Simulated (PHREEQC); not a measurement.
H2SO4 is added in steps, without added water, to 1 kg of water holding 0.026 mol/kgw NH4HF2, 0.0037 mol/kgw (NH4)2SiF6 and 0.029 mol/kgw HCl, at 45 °C. Oxygen alone is held at its pressure in air (log pO2 = -0.68). No CO2 enters from the air. The run lets Quartz precipitate or redissolve, and no other solid.

Base run: PHREEQC, ion-association model, phreeqc.dat. Each further column changes one thing. The table gives pH.

```tsv
H2SO4 added (mol)	base	0.0044 mol/kgw NH3 added	(NH4)2SiF6 replaced by KHF2 at the same molality	HCl left out	no solid may form
0	2.18	2.35	2.28	3.27	2.18
0.0003375	2.16	2.32	2.26	3.25	2.16
0.000675	2.14	2.30	2.24	3.23	2.14
0.001125	2.11	2.27	2.21	3.20	2.11
0.001463	2.09	2.25	2.19	3.17	2.09
0.0018	2.08	2.23	2.18	3.15	2.08
0.002138	2.06	2.21	2.16	3.13	2.06
0.002475	2.04	2.19	2.14	3.10	2.04
0.002925	2.02	2.16	2.12	3.07	2.02
0.003263	2.01	2.14	2.10	3.05	2.01
0.0036	1.99	2.12	2.08	3.03	1.99
```

Away from 25 °C the constants follow the database's enthalpies or fits; those with neither stay at their 25 °C values. SiF6-2 is the database's only silicon fluoride. Solids allowed in the column '(NH4)2SiF6 replaced by KHF2 at the same molality': Sylvite.
